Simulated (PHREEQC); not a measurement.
# Alkaline etch or developer

A solution holds 1.3 mmol/kgw NaOH, 0.0056 mmol/kgw H4SiO4 and 180 mmol/kgw K2CO3, at 25 °C. Closed to the air; pH follows from the charge balance.

Model: ion-association model, phreeqc.dat, run in PHREEQC.

Q: Give the saturation index SI = log(IAP/K) of Quartz (SiO2), Chalcedony (SiO2), before anything precipitates. Which could form?

A: Quartz -3.16; Chalcedony -3.59. All of them are undersaturated. (pH 11.50.)
